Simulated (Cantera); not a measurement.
Mixture: C2H4 : O2 : N2 = 1 : 2.14 : 8.06 (molar parts), at 1.01 bar, adiabatic and at constant volume. Ignition delay is the time to a rise of 400 K.

Cantera simulation using GRI-Mech 3.0 (53 species, 325 reactions); the numbers are that mechanism's predictions, not measurements. GRI-Mech 3.0 was tuned for natural gas; its chemistry of ethylene as a main component is partial and can be far from experiment.

**Question.** Predict: delay at 1200 K; delay at 1400 K; delay at 1600 K; delay at 1800 K; delay at 2000 K; apparent activation energy between 1800 and 2000 K.

**Answer.** 
```
Property                                               Result
--------------------------------------------------  ---------
delay at 1200 K                                      0.494 ms
delay at 1400 K                                       45.7 µs
delay at 1600 K                                       18.4 µs
delay at 1800 K                                       10.1 µs
delay at 2000 K                                       6.28 µs
apparent activation energy between 1800 and 2000 K  71 kJ/mol
```
